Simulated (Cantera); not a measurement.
A Cantera script and its output.

```python
import numpy as np
import cantera as ct

gas = ct.Solution("gri30.yaml")
gas.TPX = 450, 85000, {'C2H4': 1, 'O2': 5.08, 'N2': 19.1}
inlet = ct.Reservoir(gas, clone=True)
gas.equilibrate("HP")  # start burning
reactor = ct.IdealGasConstPressureReactor(gas, energy="on", clone=False)
exhaust = ct.Reservoir(gas, clone=True)
tau = [0.43, 0.19, 0.083, 0.036, 0.016, 0.0069, 0.003, 0.0013, 0.00058, 0.00025, 0.00011, 4.9e-05][0]
for a, b in ((inlet, reactor), (reactor, exhaust)):
    ct.MassFlowController(a, b, mdot=lambda t: reactor.mass / tau)
net = ct.ReactorNet([reactor])
show = ['C2H4', 'O2', 'C2H2', 'N2O', 'HO2', 'CH2CO']

rows = []
print(f"{'tau/s':>10s}{'T/K':>9s}" + "".join(f"{s:>11s}" for s in show))
for tau in [0.43, 0.19, 0.083, 0.036, 0.016, 0.0069, 0.003, 0.0013, 0.00058, 0.00025, 0.00011, 4.9e-05]:
    net.initial_time = 0.0
    net.advance(30 * tau)
    before = gas.X
    net.advance(40 * tau)
    drift = np.max(np.abs(gas.X - before) / (gas.X + 1e-9))
    rows.append([gas.T, *gas[show].X, drift])
    print(f"{tau:10.3e}{gas.T:9.1f}" + "".join(f"{x:11.3e}" for x in gas[show].X))
```

It prints:

```
     tau/s      T/K       C2H4         O2       C2H2        N2O        HO2      CH2CO
 4.300e-01   1903.1  1.394e-06  8.230e-02  7.823e-07  2.934e-07  9.483e-07  6.331e-07
 1.900e-01   1899.7  2.466e-06  8.233e-02  1.157e-06  3.759e-07  1.140e-06  1.228e-06
 8.300e-02   1893.7  4.155e-06  8.237e-02  1.568e-06  4.696e-07  1.537e-06  2.297e-06
 3.600e-02   1883.8  6.794e-06  8.246e-02  2.020e-06  5.317e-07  2.275e-06  4.149e-06
 1.600e-02   1868.9  1.080e-05  8.264e-02  2.534e-06  5.336e-07  3.491e-06  7.125e-06
 6.900e-03   1845.6  1.753e-05  8.302e-02  3.226e-06  4.861e-07  5.519e-06  1.210e-05
 3.000e-03   1812.1  2.901e-05  8.368e-02  4.226e-06  4.189e-07  8.605e-06  1.992e-05
 1.300e-03   1765.7  5.056e-05  8.483e-02  5.888e-06  3.520e-07  1.318e-05  3.255e-05
 5.800e-04   1707.0  9.378e-05  8.680e-02  8.929e-06  2.947e-07  1.977e-05  5.327e-05
 2.500e-04   1627.6  2.086e-04  9.085e-02  1.644e-05  2.375e-07  3.192e-05  9.693e-05
 1.100e-04   1515.8  6.756e-04  1.001e-01  4.672e-05  1.520e-07  6.807e-05  2.327e-04
 4.900e-05    450.0  3.971e-02  2.017e-01 -1.870e-18 -3.173e-22 -4.490e-18 -8.019e-18
```

Cantera simulation using GRI-Mech 3.0 (53 species, 325 reactions); the numbers are that mechanism's predictions, not measurements. GRI-Mech 3.0 was tuned for natural gas; its chemistry of ethylene as a main component is partial and can be far from experiment.
